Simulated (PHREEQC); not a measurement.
0.013 mol of Quartz (SiO2) reacts with 1 kg of water at 60 °C by the database's rate law, with 0.39 m² per mol, salt factor 1. O2 is buffered at 0.21 atm. CO2 from the air is kept out. Nothing may precipitate in this run.

Base run: PHREEQC, ion-association model, phreeqc.dat. Each further column changes one thing. The table gives dissolved Si (mol/kgw).

```csv
time (s),base,surface area ten times larger,temperature from 60 to 75 °C
50000,2.33e-10,2.33e-9,9.46e-10
126000,5.88e-10,5.88e-9,2.38e-9
315000,1.47e-9,1.47e-8,5.96e-9
792000,3.70e-9,3.70e-8,1.50e-8
1990000,9.29e-9,9.29e-8,3.77e-8
3150000,1.47e-8,1.47e-7,5.96e-8
7920000,3.70e-8,3.69e-7,1.50e-7
1.99e7,9.29e-8,9.27e-7,3.76e-7
5.00e7,2.33e-7,2.32e-6,9.45e-7
```

Constants without temperature data keep their 25 °C values here.
